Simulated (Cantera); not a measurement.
Input (Python, Cantera):

```python
import numpy as np
import cantera as ct

gas = ct.Solution("gri30.yaml")
gas.TPX = 723, 400000, {'C2H6': 1, 'O2': 5.5, 'N2': 27.4}
inlet = ct.Reservoir(gas, clone=True)
gas.equilibrate("HP")  # start burning
reactor = ct.IdealGasConstPressureReactor(gas, energy="on", clone=False)
exhaust = ct.Reservoir(gas, clone=True)
tau = [0.02, 0.0081, 0.0032, 0.0013, 0.00051, 0.0002, 8e-05, 3.2e-05, 1.3e-05][0]
for a, b in ((inlet, reactor), (reactor, exhaust)):
    ct.MassFlowController(a, b, mdot=lambda t: reactor.mass / tau)
net = ct.ReactorNet([reactor])
show = ['C2H6', 'O2', 'H2O', 'NO', 'O']

rows = []
print(f"{'tau/s':>10s}{'T/K':>9s}" + "".join(f"{s:>11s}" for s in show))
for tau in [0.02, 0.0081, 0.0032, 0.0013, 0.00051, 0.0002, 8e-05, 3.2e-05, 1.3e-05]:
    net.initial_time = 0.0
    net.advance(30 * tau)
    before = gas.X
    net.advance(40 * tau)
    drift = np.max(np.abs(gas.X - before) / (gas.X + 1e-9))
    rows.append([gas.T, *gas[show].X, drift])
    print(f"{tau:10.3e}{gas.T:9.1f}" + "".join(f"{x:11.3e}" for x in gas[show].X))
```

Result:

```
     tau/s      T/K       C2H6         O2        H2O         NO          O
 2.000e-02   1857.5  1.658e-06  5.810e-02  8.653e-02  2.855e-05  1.203e-04
 8.100e-03   1852.2  3.179e-06  5.822e-02  8.627e-02  2.463e-05  2.037e-04
 3.200e-03   1843.0  6.093e-06  5.848e-02  8.586e-02  2.081e-05  3.495e-04
 1.300e-03   1828.2  1.147e-05  5.900e-02  8.528e-02  1.667e-05  5.727e-04
 5.100e-04   1802.8  2.281e-05  6.009e-02  8.442e-02  1.260e-05  8.985e-04
 2.000e-04   1759.7  4.967e-05  6.237e-02  8.320e-02  8.860e-06  1.248e-03
 8.000e-05   1675.8  1.476e-04  6.815e-02  8.118e-02  4.135e-06  1.192e-03
 3.200e-05    723.0  2.950e-02  1.622e-01  8.846e-16  1.085e-20  2.317e-23
 1.300e-05    723.0  2.950e-02  1.622e-01  5.877e-19  7.094e-24  1.001e-23
```

Model: GRI-Mech 3.0 (53 species, 325 reactions), integrated in Cantera.
